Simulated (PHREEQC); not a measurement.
Part of a PHREEQC output (ion-association model, phreeqc.dat) (species under 1e-09 mol/kgw left out):

```
Initial solution 1.

-----------------------------Solution composition------------------------------

	Elements           Molality       Moles

	Br                2.800e-03   2.800e-03
	Cu(2)             1.300e-02   1.300e-02
	S(6)              1.300e-02   1.300e-02

----------------------------Description of solution----------------------------

                                       pH  =   3.072      Charge balance
                                       pe  =   4.000
    Specific Conductance (µS/cm,  90°C)  = 6160
                        Density (g/cm³)  =   0.96746
                               Volume (L)  =   1.03601
                        Activity of water  =   1.000
                 Ionic strength (mol/kgw)  =   3.468e-02
                       Mass of water (kg)  =   1.000e+00
                 Total alkalinity (eq/kg)  =  -2.800e-03
                       Temperature (°C)  =  90.00
                  Electrical balance (eq)  =  -6.921e-14
 Percent error, 100*(Cat-|An|)/(Cat+|An|)  =  -0.00
                               Iterations  =   8
                                  Total H  = 1.110152e+02
                                  Total O  = 5.555822e+01

----------------------------Distribution of species----------------------------

                                               Log       Log       Log    mole V
   Species          Molality    Activity  Molality  Activity     Gamma  cm³/mol

   H+              9.942e-04   8.474e-04    -3.003    -3.072    -0.069      0.00
   H2O             5.551e+01   9.996e-01     1.744    -0.000     0.000     18.66
Br            2.800e-03
   Br-             2.800e-03   2.268e-03    -2.553    -2.644    -0.092     24.60
Cu(2)         1.300e-02
   Cu+2            8.872e-03   4.288e-03    -2.052    -2.368    -0.316    -28.16
   CuSO4           4.127e-03   4.160e-03    -2.384    -2.381     0.003     17.28
   Cu2(OH)2+2      4.933e-07   2.239e-07    -6.307    -6.650    -0.343     (0)
   CuOH+           6.178e-08   5.057e-08    -7.209    -7.296    -0.087     (0)
S(6)          1.300e-02
   SO4-2           7.067e-03   3.287e-03    -2.151    -2.483    -0.332     15.11
   CuSO4           4.127e-03   4.160e-03    -2.384    -2.381     0.003     17.28
   HSO4-           1.807e-03   1.483e-03    -2.743    -2.829    -0.086     41.32

------------------------------Saturation indices-------------------------------

  Phase               SI** log IAP   log K(363 K,   1 atm)

  H2(g)           -14.41    -17.52   -3.12  H2
  H2O(g)           -0.16     -0.00    0.16  H2O
  O2(g)           -37.00    -40.11   -3.11  O2

**For a gas, SI = log10(fugacity). Fugacity = pressure * phi / 1 atm.
  For ideal gases, phi = 1.
```

Problem. What share of the S does its main species hold, and what mean charge does dissolved S carry?

Solution. SO4-2 holds 54 % of the S; over all its species the charge per S is -1.23.

No solid was allowed to form. Away from 25 °C the constants follow the database's enthalpies or fits; those with neither stay at their 25 °C values. Rows of some solids may be left out of the saturation table. The pe isn't typed and stays at its default of 4, so the indices of metals, sulfur and redox gases mean little. Solids whose constants lack an enthalpy keep their 25 °C log K in the table.
